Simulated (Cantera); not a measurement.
Cantera run:

```python
import numpy as np
import cantera as ct

gas_names = """
    C CF CF2 CF3 CF4 CH CHF3 CH2 CH2F2 CH3 CH3F CH4 C2 C2F2 C2F4 C2H C2HF C2H2,acetylene C2H2,vinylidene
    C2H3,vinyl C2H4 C2H5 C2H6 C3 C3H3,propargyl C3H4,allene C3H4,propyne C3H4,cyclo- C3H5,allyl
    C3H6,propylene C3H6,cyclo- C3H7,n-propyl C3H7,i-propyl C3H8 C4 C4H2 C4H4,1,3-cyclo- C4H6,butadiene
    C4H6,2-butyne C4H6,cyclo- C4H8,1-butene C4H8,cis2-buten C4H8,tr2-butene C4H8,isobutene C4H8,cyclo-
    C4H9,n-butyl C4H9,i-butyl C4H9,s-butyl C4H9,t-butyl C4H10,isobutane C4H10,n-butane C5 C5H6,1,3cyclo-
    C5H8,cyclo- C5H10,1-pentene C5H10,cyclo- C5H11,pentyl C5H11,t-pentyl C5H12,n-pentane C5H12,i-pentane
    CH3C(CH3)2CH3 C6H2 C6H5,phenyl C6H6 C6H10,cyclo- C6H12,1-hexene C6H12,cyclo- C6H13,n-hexyl
    C7H7,benzyl C7H8 C7H14,1-heptene C7H15,n-heptyl C7H16,n-heptane C8H8,styrene C8H10,ethylbenz
    C8H16,1-octene C8H17,n-octyl C8H18,isooctane C8H18,n-octane C9H19,n-nonyl C10H8,naphthale
    C10H21,n-decyl C12H9,o-bipheny C12H10,bipheny F F2 H HF H2 H2F2 H3F3 H4F4 H5F5 H6F6 H7F7 Si SiC SiC2
    SiC4H12 SiF SiF2 SiF3 SiF4 SiH SiHF3 SiH2 SiH2F2 SiH3 SiH3F SiH4 Si2 Si2C Si3
""".split()
cond_names = """
    C(gr) C6H6(L) C7H8(L) C8H18(L),n-octa Si(cr) Si(L) SiC(b)
""".split()


def load(file, names, dense=False):
    # The tables refer to 1 bar. Condensed volumes are neglected.
    table = {s.name: s for s in ct.Species.list_from_file(file)}
    out = []
    for n in names:
        d = dict(table[n].input_data)
        d["thermo"] = dict(d["thermo"], **{"reference-pressure": 1e5})
        if dense:
            d["equation-of-state"] = {"model": "constant-volume", "density": "1e6 g/cm^3"}
        out.append(ct.Species.from_dict(d))
    return out


gas = ct.Solution(thermo="ideal-gas", species=load("nasa_gas.yaml", gas_names))
cond = {s.name: ct.Solution(thermo="fixed-stoichiometry", species=[s], name=s.name)
        for s in load("nasa_condensed.yaml", cond_names, dense=True)}
atoms = {
    'c-C4F8': {'C': 4, 'F': 8},
    'Si': {'Si': 1},
    'H2': {'H': 2},
}
top_T = {'C(gr)': 4500, 'SiC(b)': 3050}  # K; cautious upper limits of use, not melting points


def equilibrate(T, P, feed):
    n = {}
    for name, mol in feed.items():
        for a, k in atoms[name].items():
            n[a] = n.get(a, 0.0) + k * mol
    gas.TPX = T, P, n
    mass = sum(n.values()) * gas.mean_molecular_weight
    gas.equilibrate("TP")
    valid = [c for c in cond.values() if c.min_temp <= T <= top_T.get(c.name, c.max_temp)]
    mix = ct.Mixture([(gas, mass / gas.mean_molecular_weight)] + [(c, 0.0) for c in valid])
    mix.T, mix.P = T, P
    mix.equilibrate("TP", solver="vcs", rtol=1e-11, max_steps=5000)
    return mix


results = []
feed = {'c-C4F8': 1, 'Si': 0.014, 'H2': 0.74}  # mol
P = 1333.22  # Pa
for T in [873, 973, 1073, 1173, 1273, 1373, 1473, 1573, 1673, 1773, 1873, 1973, 2073]:
    mix = equilibrate(T, P, feed)
    results.append((T, P, feed, dict(zip(mix.species_names, mix.species_moles))))

top = {s: max(r[3][s] / sum(r[3][g] for g in gas_names) for r in results) for s in gas_names}
cols = sorted((s for s in top if top[s] > 1e-05), key=lambda s: -top[s])[:9]
seen = [c for c in cond_names if any(r[3].get(c, 0) > 1e-12 for r in results)]
print("log10 of partial pressures in bar; condensed amounts in mol")
print(f"{'T/K':>10s}" + "".join(f"{s[:9]:>10s}" for s in cols + seen))
for T, P, feed, n in results:
    ng = sum(n[g] for g in gas_names)
    print(f"{T:10.4g}" + "".join(f"{np.log10(max(n[s] / ng * P / 1e5, 1e-99)):10.3f}" for s in cols)
          + "".join(f"{n.get(c, 0):10.4g}" for c in seen))
```

Output:

```
log10 of partial pressures in bar; condensed amounts in mol
       T/K       CF4        HF       CF2         F       CF3      SiF4        CF     C(gr)
       873    -2.159    -2.198   -12.498   -14.149   -11.826    -4.222   -22.213     2.384
       973    -2.159    -2.198   -10.757   -12.208   -10.420    -4.222   -19.210     2.384
      1073    -2.159    -2.198    -9.343   -10.627    -9.277    -4.222   -16.769     2.384
      1173    -2.159    -2.198    -8.173    -9.316    -8.331    -4.222   -14.747     2.384
      1273    -2.159    -2.198    -7.189    -8.210    -7.534    -4.222   -13.044     2.384
      1373    -2.159    -2.198    -6.350    -7.264    -6.854    -4.222   -11.591     2.384
      1473    -2.160    -2.198    -5.627    -6.447    -6.268    -4.222   -10.337     2.384
      1573    -2.160    -2.198    -4.998    -5.733    -5.757    -4.222    -9.245     2.383
      1673    -2.162    -2.198    -4.447    -5.105    -5.309    -4.223    -8.284      2.38
      1773    -2.167    -2.200    -3.960    -4.548    -4.915    -4.224    -7.434     2.372
      1873    -2.179    -2.205    -3.531    -4.053    -4.570    -4.229    -6.678     2.353
      1973    -2.208    -2.216    -3.155    -3.612    -4.274    -4.240    -6.005      2.31
      2073    -2.272    -2.239    -2.836    -3.223    -4.034    -4.263    -5.406     2.228
```

Cantera equilibrium calculation (NASA polynomials, part measured and part estimated; ideal gas, pure solids and liquids). The feed counts by its element totals alone. Condensed phases not in the tables: fluorocarbon polymer. Gases not in the tables: C2F6 and larger saturated fluorocarbons.
